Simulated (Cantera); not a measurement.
Source: NASA polynomial tables (part measured, part estimated), evaluated in Cantera. Values are per mole of reaction as written; species without (g) are pure solids or liquids, kept so even where they would boil at 1 bar.

Sr + 2 F(g) = SrF₂, with ΔH° = -1376.2 kJ and ΔS° = -290.1 J/K at 300 K.

Problem. How far is the shortcut ΔG° ≈ ΔH°(300 K) − T·ΔS°(300 K) from the full temperature-dependent value at 1898, 1948, 1998, 2048, 2098, 2148, 2198 K?

Solution. 
| T (K) | shortcut (kJ) | full (kJ) | difference (kJ) | difference in log10 K | condensed phases |
|---|---|---|---|---|---|
| 1898 | -825.5 | -835.7 | 10.3 | -0.28 | Sr(l), SrF₂(l) |
| 1948 | -811.0 | -823.0 | 12.0 | -0.32 | Sr(l), SrF₂(l) |
| 1998 | -796.5 | -810.3 | 13.9 | -0.36 | Sr(l), SrF₂(l) |
| 2048 | -781.9 | -797.6 | 15.7 | -0.40 | Sr(l), SrF₂(l) |
| 2098 | -767.4 | -785.0 | 17.6 | -0.44 | Sr(l), SrF₂(l) |
| 2148 | -752.9 | -772.4 | 19.4 | -0.47 | Sr(l), SrF₂(l) |
| 2198 | -738.4 | -759.8 | 21.3 | -0.51 | Sr(l), SrF₂(l) |
The shortcut ignores heat capacities and the phase changes listed.
